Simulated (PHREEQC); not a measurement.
PHREEQC input (ion-association model, wateq4f.dat):

```
SOLUTION 1
  temp 55
  units mol/kgw
  pH 7 charge
  Cl 0.045
  N(-3) 0.045
  K 0.54
END
```

Output:

```
Initial solution 1.

-----------------------------Solution composition------------------------------

	Elements           Molality       Moles

	Cl                4.500e-02   4.500e-02
	K                 5.400e-01   5.400e-01
	N(-3)             4.500e-02   4.500e-02

----------------------------Description of solution----------------------------

                                       pH  =  12.640      Charge balance
                                       pe  =   4.000
                        Activity of water  =   0.981
                 Ionic strength (mol/kgw)  =   5.400e-01
                       Mass of water (kg)  =   1.000e+00
                 Total alkalinity (eq/kg)  =   5.400e-01
                       Temperature (°C)  =  55.00
                  Electrical balance (eq)  =   4.441e-16
 Percent error, 100*(Cat-|An|)/(Cat+|An|)  =   0.00
                               Iterations  =   9
                                  Total H  = 1.116424e+02
                                  Total O  = 5.600122e+01

----------------------------Distribution of species----------------------------

                                               Log       Log       Log    mole V
   Species          Molality    Activity  Molality  Activity     Gamma  cm³/mol

   OH-             4.950e-01   3.027e-01    -0.305    -0.519    -0.214     (0)
   H+              3.046e-13   2.290e-13   -12.516   -12.640    -0.124      0.00
   H2O             5.551e+01   9.809e-01     1.744    -0.008     0.000     18.28
Cl            4.500e-02
   Cl-             4.500e-02   2.803e-02    -1.347    -1.552    -0.206     (0)
H(0)          5.000e-37
   H2              2.500e-37   2.831e-37   -36.602   -36.548     0.054     (0)
K             5.400e-01
   K+              5.400e-01   3.364e-01    -0.268    -0.473    -0.206     (0)
N(-3)         4.500e-02
   NH3             4.500e-02   4.500e-02    -1.347    -1.347     0.000     (0)
   NH4+            3.680e-06   2.658e-06    -5.434    -5.575    -0.141     (0)
O(0)          5.534e-11
   O2              2.767e-11   3.133e-11   -10.558   -10.504     0.054     (0)

------------------------------Saturation indices-------------------------------

  Phase               SI** log IAP   log K(328 K,   1 atm)

  H2(g)           -33.28    -36.55   -3.27  H2
  H2O(g)           -0.81     -0.01    0.80  H2O
  NH3(g)           -2.57     -1.35    1.22  NH3
  O2(g)            -7.46    -10.50   -3.05  O2

**For a gas, SI = log10(fugacity). Fugacity = pressure * phi / 1 atm.
  For ideal gases, phi = 1.
```

Precipitation was switched off in this run. Away from 25 °C the constants follow the database's enthalpies or fits; those with neither stay at their 25 °C values. Rows of some solids may be left out of the saturation table. The pe isn't typed and stays at its default of 4, so the indices of metals, sulfur and redox gases mean little. Solids whose constants lack an enthalpy keep their 25 °C log K in the table.
